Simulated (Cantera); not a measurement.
Predominance diagram of Cu at 600 K against the partial pressures of O2 and H2O (log10, bar). Cantera with NASA thermochemical tables; ideal gases at 1 bar, condensed phases pure. Candidates: Cu(s), CuO(s), Cu(OH)2(s), Cu2O(s). Only these pure phases compete in this equilibrium. 

```
log p(H2O) \ log p(O2)
        columns: -49, -46.5, -44, -41.5, -39, -36.5, -34, -31.5, -29, -26.5, -24, -21.5, -19, -16.5, -14, -11.5, -9, -6.5, -4, -1.5, 1
      1  A A A A A B B B B B B C C C C D D D D D D
   -1.8  A A A B B B B B B B B C C C C D D D D D D
   -4.5  A B B B B B B B B B B C C C C D D D D D D
   -7.2  B B B B B B B B B B B C C C C D D D D D D
    -10  B B B B B B B B B B B C C C C D D D D D D
  -12.8  B B B B B B B B B B B C C C C D D D D D D
  -15.5  B B B B B B B B B B B C C C C D D D D D D
  -18.2  B B B B B B B B B B B C C C C D D D D D D
    -21  B B B B B B B B B B B C C C C D D D D D D
  -23.8  B B B B B B B B B B B C C C C D D D D D D
  -26.5  B B B B B B B B B B B C C C C D D D D D D
  -29.2  B B B B B B B B B B B C C C C D D D D D D
    -32  B B B B B B B B B B B C C C C D D D D D D
```

A: out of reach (another gas would pass 10 bar, or a non-metal would condense); B: Cu(s); C: Cu2O(s); D: CuO(s).
